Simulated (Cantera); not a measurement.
Feed: 1 mol SiC, 0.038 mol CO2, 1.2 mol N2, equilibrated at 1627 °C and 0.510 Torr.

Cantera equilibrium calculation (NASA polynomials, part measured and part estimated; ideal gas, pure solids and liquids). Candidate condensed phases: C, Si, SiC, SiO2, Si2N2O, Si3N4; 34 gas species. The tables' values for SiN are old estimates; treat these amounts as uncertain. Rates play no part.

Base state: N2 0.936, CO 0.0467, SiO 0.0127, Si 0.00420, Si2C 7.36e-5, SiN 3.55e-5, Si2N 1.16e-5 (mole fractions); condensed: SiC(s).

Task: What changes in the equilibrium state with this change: N2 from 1.2 to 23 mol?

Result: 
```
species       before    after
-----------  -------  -------
N2             0.936    0.995
CO            0.0467  0.00319
Si           0.00420  0.00142
SiO           0.0127  9.85e-5
Si2N         1.16e-5  1.36e-6
Si2C         7.36e-5  2.48e-5
SiN          3.55e-5  1.23e-5
SiC(s), mol    0.978    0.963
```

Task: What changes in the equilibrium state with this change: CO2 from 0.038 to 1.9 mol?

Result: 
```
species       before    after
-----------  -------  -------
CO            0.0467    0.570
N2             0.936    0.239
SiO           0.0127    0.187
SiN          3.55e-5  1.97e-5
Si2N         1.16e-5  7.10e-6
Si2C         7.36e-5  8.10e-5
Si           0.00420  0.00462
SiC(s), mol    0.978   0.0376
```
